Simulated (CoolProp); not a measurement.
The fluid at 298.15 K and 0.00581 MPa is throttled through a valve to 0.00342 MPa with no heat exchange. The same conditions are run with several fluids, on thermodynamics alone (safety and materials aside).

The numbers come from the reference Helmholtz-energy equation of state of each fluid (ethanol: Schroeder 2014; R404A: Lemmon 2003; R407C: Lemmon 2003; acetone: Lemmon 2006; R113: Marx 1992) in CoolProp. Blends and air are pseudo-pure fits.

| fluid | temperature change (K) | final density (kg/m³) |
|---|---|---|
| ethanol | -0.3 | 0.0638 |
| R404A | -0.0 | [?] |
| R407C | -0.0 | [?] |
| acetone | -0.3 | [?] |
| R113 | -0.1 | [?] |

What belongs in the gaps?


- R404A, final density (kg/m³): 0.135
- R407C, final density (kg/m³): 0.119
- acetone, final density (kg/m³): 0.0804
- R113, final density (kg/m³): 0.259
